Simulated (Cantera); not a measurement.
A perfectly stirred reactor is fed with CH4 : CO2 : N2 = 1 : 1.4 : 0.01 (molar parts), at 5.60 bar; it is held at 1598 K, and followed from long to short residence time.

Computed with Cantera and GRI-Mech 3.0 (53 species, 325 reactions).

One state of this run: x CH4 = 0.0818; x CO2 = 0.183; x O2 = 4.12e-12; x OH = 3.87e-7; x HCO = 1.48e-8. x: mole fraction; the columns are a selection and need not sum to one.

Task: Which value of τ (s) does it belong to?
A. 0.27
B. 0.00012
C. 0.0057
D. 13

Result: A, 0.27
